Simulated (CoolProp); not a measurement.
A simple Rankine cycle with diethyl ether: condensing at 308.15 K, boiler at 1.77 MPa, turbine inlet 427.7 K, turbine efficiency 0.9, pump efficiency 0.6, no recuperator. Each further row changes one setting.

Model: reference Helmholtz-energy equation of state, Thol 2014, in CoolProp.

```
case                             thermal efficiency (%)  net work (kJ/kg)  heat in (kJ/kg)  turbine exit temperature (K)  volume ratio over the turbine
-------------------------------  ----------------------  ----------------  ---------------  ----------------------------  -----------------------------
as stated                                          17.6              92.9              528                         351.5                           19.6
turbine inlet 447.7 K                                 ?                 ?              580                         374.6                           18.3
condensing temperature 300.15 K                    18.8               103              547                             ?                           26.0
boiler pressure 1.24 MPa                           15.9              87.8                ?                             ?                           12.3
turbine efficiency 0.8                                ?              82.1              528                             ?                              ?
```

Question: Some entries are withheld; supply them.

Answer: 
- turbine inlet 447.7 K, thermal efficiency (%): 17.5
- turbine inlet 447.7 K, net work (kJ/kg): 101
- condensing temperature 300.15 K, turbine exit temperature (K): 345.6
- boiler pressure 1.24 MPa, heat in (kJ/kg): 551
- boiler pressure 1.24 MPa, turbine exit temperature (K): 366.3
- turbine efficiency 0.8, thermal efficiency (%): 15.5
- turbine efficiency 0.8, turbine exit temperature (K): 357.4
- turbine efficiency 0.8, volume ratio over the turbine: 20.0
